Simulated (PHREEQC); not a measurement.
PHREEQC input (ion-association model, phreeqc.dat):

```
SOLUTION 1
  temp 25
  units mol/kgw
  pH 7 charge
  S(6) 0.058
  Cl 0.0054
  Ca 0.0027
END
```

Output (species under 1e-12 mol/kgw left out):

```
Initial solution 1.

-----------------------------Solution composition------------------------------

	Elements           Molality       Moles

	Ca                2.700e-03   2.700e-03
	Cl                5.400e-03   5.400e-03
	S(6)              5.800e-02   5.800e-02

----------------------------Description of solution----------------------------

                                       pH  =   1.216      Charge balance
                                       pe  =   4.000
    Specific Conductance (µS/cm,  25°C)  = 25406
                        Density (g/cm³)  =   1.00100
                               Volume (L)  =   1.00498
                        Activity of water  =   0.998
                 Ionic strength (mol/kgw)  =   9.356e-02
                       Mass of water (kg)  =   1.000e+00
                 Total alkalinity (eq/kg)  =  -1.160e-01
                       Temperature (°C)  =  25.00
                  Electrical balance (eq)  =  -3.125e-10
 Percent error, 100*(Cat-|An|)/(Cat+|An|)  =  -0.00
                               Iterations  =   8
                                  Total H  = 1.111284e+02
                                  Total O  = 5.573822e+01

----------------------------Distribution of species----------------------------

                                               Log       Log       Log    mole V
   Species          Molality    Activity  Molality  Activity     Gamma  cm³/mol

   H+              7.340e-02   6.078e-02    -1.134    -1.216    -0.082      0.00
   H2O             5.551e+01   9.976e-01     1.744    -0.001     0.000     18.07
Ca            2.700e-03
   Ca+2            1.697e-03   6.756e-04    -2.770    -3.170    -0.400    -17.45
   CaSO4           6.601e-04   6.744e-04    -3.180    -3.171     0.009      7.50
   CaHSO4+         3.433e-04   2.694e-04    -3.464    -3.570    -0.105     (0)
Cl            5.400e-03
   Cl-             5.400e-03   4.166e-03    -2.268    -2.380    -0.113     18.33
S(6)          5.800e-02
   HSO4-           4.226e-02   3.317e-02    -1.374    -1.479    -0.105     40.53
   SO4-2           1.474e-02   5.614e-03    -1.832    -2.251    -0.419     15.55
   CaSO4           6.601e-04   6.744e-04    -3.180    -3.171     0.009      7.50
   CaHSO4+         3.433e-04   2.694e-04    -3.464    -3.570    -0.105     (0)

------------------------------Saturation indices-------------------------------

  Phase               SI** log IAP   log K(298 K,   1 atm)

  Gypsum           -0.84     -5.42   -4.58  CaSO4:2H2O
  H2(g)           -10.48    -13.58   -3.10  H2
  H2O(g)           -1.50     -0.00    1.50  H2O
  O2(g)           -62.32    -65.22   -2.89  O2

**For a gas, SI = log10(fugacity). Fugacity = pressure * phi / 1 atm.
  For ideal gases, phi = 1.
```

No solid was allowed to form. Complexes and solids missing from the database can't appear. Rows of some solids may be left out of the saturation table. The pe isn't typed and stays at its default of 4, so the indices of metals, sulfur and redox gases mean little.
